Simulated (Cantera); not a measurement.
# Adiabatic ignition

An adiabatic, constant-pressure homogeneous reactor starts with C3H8 : O2 : N2 : CO2 = 1 : 15.6 : 147 : 0.41 (molar parts), at 1750 K and 790000 Pa.

Detailed kinetics in Cantera: GRI-Mech 3.0 (53 species, 325 reactions). GRI-Mech 3.0 was tuned for natural gas; its chemistry of propane as a main component is partial and can be far from experiment.

```json
[
 {"t (s)": "1.00e-6", "T (K)": "1743", "x C3H8": "0.00469", "x O2": "0.0945", "x CO2": "0.00251", "x HCO": "7.35e-7", "x CH2O": "0.000132", "x H2O2": "6.54e-7"},
 {"t (s)": "4.44e-6", "T (K)": "1837", "x C3H8": "1.36e-5", "x O2": "0.0798", "x CO2": "0.00342", "x HCO": "2.77e-5", "x CH2O": "0.000373", "x H2O2": "1.22e-6"},
 {"t (s)": "1.97e-5", "T (K)": "2004", "x C3H8": "<1e-12", "x O2": "0.0651", "x CO2": "0.0145", "x HCO": "5.35e-9", "x CH2O": "1.12e-11", "x H2O2": "2.76e-7"},
 {"t (s)": "8.77e-5", "T (K)": "2074", "x C3H8": "<1e-12", "x O2": "0.0640", "x CO2": "0.0199", "x HCO": "4.42e-11", "x CH2O": "<1e-12", "x H2O2": "8.62e-8"},
 {"t (s)": "0.000390", "T (K)": "2085", "x C3H8": "<1e-12", "x O2": "0.0640", "x CO2": "0.0206", "x HCO": "<1e-12", "x CH2O": "<1e-12", "x H2O2": "4.20e-8"},
 {"t (s)": "0.00173", "T (K)": "2085", "x C3H8": "<1e-12", "x O2": "0.0640", "x CO2": "0.0206", "x HCO": "<1e-12", "x CH2O": "<1e-12", "x H2O2": "4.13e-8"},
 {"t (s)": "0.00770", "T (K)": "2085", "x C3H8": "<1e-12", "x O2": "0.0640", "x CO2": "0.0206", "x HCO": "<1e-12", "x CH2O": "<1e-12", "x H2O2": "4.13e-8"},
 {"t (s)": "0.0342", "T (K)": "2084", "x C3H8": "<1e-12", "x O2": "0.0638", "x CO2": "0.0206", "x HCO": "<1e-12", "x CH2O": "<1e-12", "x H2O2": "4.11e-8"},
 {"t (s)": "0.152", "T (K)": "2081", "x C3H8": "<1e-12", "x O2": "0.0631", "x CO2": "0.0206", "x HCO": "<1e-12", "x CH2O": "<1e-12", "x H2O2": "4.05e-8"},
 {"t (s)": "0.675", "T (K)": "2074", "x C3H8": "<1e-12", "x O2": "0.0617", "x CO2": "0.0206", "x HCO": "<1e-12", "x CH2O": "<1e-12", "x H2O2": "3.93e-8"},
 {"t (s)": "3.00", "T (K)": "2072", "x C3H8": "<1e-12", "x O2": "0.0614", "x CO2": "0.0206", "x HCO": "<1e-12", "x CH2O": "<1e-12", "x H2O2": "3.90e-8"}
]
```
x: mole fraction; the columns are a selection and need not sum to one.

```json
{
  "time_of_steepest_temperature_rise": "4.56 µs",
  "temperature at 3.00 s": "2072 K",
  "equilibrium_temperature": "2072 K",
  "x(C3H8) at 3.00 s": "<1e-12 (gas-phase equilibrium <1e-12)",
  "x(O2) at 3.00 s": "0.0614 (gas-phase equilibrium 0.0614)",
  "x(CO2) at 3.00 s": "0.0206 (gas-phase equilibrium 0.0206)"
}
```
